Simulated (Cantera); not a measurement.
An adiabatic, constant-volume homogeneous reactor starts with CO : H2 : CH4 : O2 : N2 : H2O = 1 : 1.4 : 0.031 : 1.31 : 4.94 : 0.42 (molar parts), equivalence ratio 0.96, at 1123 K and 5030 Torr. Integrator tolerance rtol = 1e-08.

Detailed kinetics in Cantera: GRI-Mech 3.0 (53 species, 325 reactions).

Problem. What does this change do: initial temperature 1123 to 1725 K?

Solution. 
```
quantity                                                            before                                    after
---------------------------------  ---------------------------------------  ---------------------------------------
time of steepest temperature rise                                 0.349 ms                                  1.37 µs
temperature at 2.00 s                                               2925 K                                   3091 K
equilibrium temperature                                             2925 K                                   3091 K
x(CO) at 2.00 s                      0.0388 (gas-phase equilibrium 0.0388)    0.0563 (gas-phase equilibrium 0.0563)
x(H2) at 2.00 s                      0.0127 (gas-phase equilibrium 0.0127)    0.0206 (gas-phase equilibrium 0.0206)
x(CH4) at 2.00 s                     <1e-12 (gas-phase equilibrium <1e-12)    <1e-12 (gas-phase equilibrium <1e-12)
x(O2) at 2.00 s                      0.0204 (gas-phase equilibrium 0.0204)    0.0271 (gas-phase equilibrium 0.0271)
x(CH2O) at 2.00 s                  3.12e-9 (gas-phase equilibrium 3.12e-9)  5.20e-9 (gas-phase equilibrium 5.20e-9)
x(CH3) at 2.00 s                     <1e-12 (gas-phase equilibrium <1e-12)  <1e-12 (gas-phase equilibrium 1.15e-12)
x(H2O2) at 2.00 s                  1.80e-6 (gas-phase equilibrium 1.80e-6)  2.01e-6 (gas-phase equilibrium 2.01e-6)
```
Above 3000 K some thermodynamic fits are extrapolated.

Problem. What does this change do: pressure from 5030 Torr to 11300 Torr?

Solution. 
```csv
quantity,before,after
time of steepest temperature rise,0.349 ms,0.409 ms
temperature at 2.00 s,2925 K,2983 K
equilibrium temperature,2925 K,2983 K
x(CO) at 2.00 s,0.0388 (gas-phase equilibrium 0.0388),0.0354 (gas-phase equilibrium 0.0354)
x(H2) at 2.00 s,0.0127 (gas-phase equilibrium 0.0127),0.0111 (gas-phase equilibrium 0.0111)
x(CH4) at 2.00 s,<1e-12 (gas-phase equilibrium <1e-12),<1e-12 (gas-phase equilibrium <1e-12)
x(O2) at 2.00 s,0.0204 (gas-phase equilibrium 0.0204),0.0183 (gas-phase equilibrium 0.0183)
x(CH2O) at 2.00 s,3.12e-9 (gas-phase equilibrium 3.12e-9),5.66e-9 (gas-phase equilibrium 5.66e-9)
x(CH3) at 2.00 s,<1e-12 (gas-phase equilibrium <1e-12),<1e-12 (gas-phase equilibrium <1e-12)
x(H2O2) at 2.00 s,1.80e-6 (gas-phase equilibrium 1.80e-6),2.87e-6 (gas-phase equilibrium 2.87e-6)
```
The pressure lies above the range GRI-Mech 3.0 was tuned for (to about 10 atm).
